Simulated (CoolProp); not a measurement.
A single-stage vapour-compression cycle with the fluid: evaporating at 323.15 K (dew point), condensing at 387.15 K (bubble point), superheat 0 K, subcooling 0 K, compressor efficiency 0.75, no pressure losses. The same conditions are run with several fluids, on thermodynamics alone (safety and materials aside).

Values from CoolProp's reference Helmholtz-energy equation of state of each fluid (cyclopentane: Gedanitz 2015; methanol: de Reuck 1993; acetone: Lemmon 2006; n-perfluorohexane: Gao 2022; R1234ze(Z): Akasaka 2019; ethanol: Schroeder 2014).

| fluid | cooling COP | pressure ratio | discharge temperature (K) | refrigerating effect (kJ/kg) | volumetric capacity (kJ/m³) |
|---|---|---|---|---|---|
| cyclopentane | 2.90 | 5.52 | 390.8 | 253 | 711 |
| methanol | (withheld) | 9.70 | 491.9 | 936 | (withheld) |
| acetone | 3.07 | 6.42 | (withheld) | 359 | 667 |
| n-perfluorohexane | 0.928 | 6.31 | 387.2 | 13.3 | 140 |
| R1234ze(Z) | 2.31 | 4.61 | 392.2 | 93.7 | 1770 |
| ethanol | (withheld) | 12.1 | 455.0 | 700 | 358 |

Task: Some entries are withheld; supply them.

Result: 
- methanol, cooling COP: 3.21
- methanol, volumetric capacity (kJ/m³): 648
- acetone, discharge temperature (K): 411.5
- ethanol, cooling COP: 3.20

The compression ends wet for: n-perfluorohexane.
